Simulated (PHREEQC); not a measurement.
## Brine

Solution (25 °C): 0.57 mol H2SO4 and 0.22 mol Na2SO4 per kg of water. Closed to the air; pH follows from the charge balance.

All values are PHREEQC results (Pitzer model, pitzer.dat), not measurements.

Problem. Give the saturation index SI = log(IAP/K) of Thenardite (Na2SO4), Mirabilite (Na2SO4:10H2O), before anything precipitates. Which could form?

Solution. Thenardite -2.76; Mirabilite -1.94. All of them are undersaturated. (pH 0.34.)

In brines, pH and single-ion activities rest on the MacInnes convention.
